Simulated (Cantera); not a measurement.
Cantera with NASA thermochemical tables; ideal gases at 1 bar, condensed phases pure. Values are per mole of reaction as written; species without (g) are pure solids or liquids, kept so even where they would boil at 1 bar. VN, VO: taken at fixed stoichiometry.

Task: Between 1148 and 2148 K, where is each reaction favourable under standard conditions?
- V₂O₄ + NO(g) → N(g) + V₂O₅
- 4 VO + V₂O₅ → 3 V₂O₃
- V₂O₅ + V₂O₃ → 2 V₂O₄

Result: 
- V₂O₄ + NO(g) → N(g) + V₂O₅: ΔG° is 295 kJ at 1148 K and 290 kJ at 2148 K; it stays positive (K < 1). ΔH° is 201 kJ and ΔS° -41 J/K at 2148 K.
- 4 VO + V₂O₅ → 3 V₂O₃: ΔG° is -373 kJ at 1148 K and -297 kJ at 2148 K; it stays negative (K > 1). ΔH° is -660 kJ and ΔS° -169 J/K at 2148 K.
- V₂O₅ + V₂O₃ → 2 V₂O₄: ΔG° is -89 kJ at 1148 K and -93 kJ at 2148 K; it stays negative (K > 1). ΔH° is 113 kJ and ΔS° 96 J/K at 2148 K.
